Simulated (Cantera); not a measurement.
What does this Cantera script print?

```python
import numpy as np
import cantera as ct

gas_names = """
    Cs NO NH3 N2
""".split()
cond_names = """
    CsOH(a) CsOH(b) CsOH(c) CsOH(L)
""".split()


# ... load() reads the species with a 1 bar reference pressure and builds the phases ...
species = {s.name: s for s in load("nasa_gas.yaml", gas_names) + load("nasa_condensed.yaml", cond_names)}
# Each term lists the table entries of one substance; the one whose range holds T is used.
reactions = {
    '3 Cs(g) + 3 NO(g) + NH3(g) = 2 N2(g) + 3 CsOH':
        [(-3, ['Cs']), (-3, ['NO']), (-1, ['NH3']), (2, ['N2']), (3, ['CsOH(a)', 'CsOH(b)', 'CsOH(c)', 'CsOH(L)'])],
}


def pick(names, T):
    return next(species[n] for n in names if species[n].thermo.min_temp <= T <= species[n].thermo.max_temp)


results = []
for label, terms in reactions.items():
    print(label)
    print("     T/K   dH/kJ  dS/(J/K)   dG/kJ   log10 K")
    for T in [423, 623, 823, 1023, 1223, 1423]:
        used = [(nu, pick(names, T)) for nu, names in terms]
        dH = sum(nu * s.thermo.h(T) for nu, s in used) / 1e6
        dS = sum(nu * s.thermo.s(T) for nu, s in used) / 1e3
        dG = dH - T * dS / 1e3
        logK = -dG * 1e6 / (ct.gas_constant * T * np.log(10))
        results.append((label, T, dH, dS, dG, logK, [s.name for _, s in used]))
        print(f"{T:8g} {dH:8.1f} {dS:8.1f} {dG:8.1f} {logK:8.2f}")
```

Result:

```
3 Cs(g) + 3 NO(g) + NH3(g) = 2 N2(g) + 3 CsOH
     T/K   dH/kJ  dS/(J/K)   dG/kJ   log10 K
     423  -1693.1   -633.4  -1425.1   175.98
     623  -1639.6   -531.7  -1308.4   109.70
     823  -1619.9   -504.1  -1205.0    76.48
    1023  -1601.5   -484.1  -1106.3    56.49
    1223  -1584.1   -468.6  -1011.1    43.18
    1423  -1567.4   -455.9   -918.7    33.72
```

Standard-state values (1 bar) from the NASA 1993 polynomials, evaluated with Cantera. Condensed species are held in their standard states even where they would react or evaporate.
